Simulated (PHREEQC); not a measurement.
Predominance of Mn at 25 °C: total Mn 4e-07 mol/kgw, in an inert sodium salt; pH is set by adding NaOH or an inert acid, and the ionic strength runs from 0.0010 to 0.14 mol/kgw over the map. No CO2 enters from the air. The second axis is pe, inside the stability field of water, with full redox equilibrium. Only these solids could form: Pyrochroite, Pyrolusite, Manganite, Hausmannite, Bixbyite.  Each point names the form that holds most of the Mn.

Equilibrium calculation in PHREEQC: ion-association model, wateq4f.dat.

Question: Which form predominates at each of these points? (1) pH 10, pe 8 (Eh 0.47 V); (2) pH 12, pe 0.5 (Eh 0.03 V); (3) pH 11, pe 8 (Eh 0.47 V); (4) pH 12, pe -1 (Eh -0.06 V); (5) pH 8, pe 3.5 (Eh 0.21 V); (6) pH 4, pe -2.5 (Eh -0.15 V).

Answer: (1) Pyrolusite (solid); (2) Hausmannite (solid); (3) Pyrolusite (solid); (4) Hausmannite (solid); (5) Mn+2; (6) Mn+2.

Phases and species missing from the database can't appear, and slow reactions may keep a real system off this map.
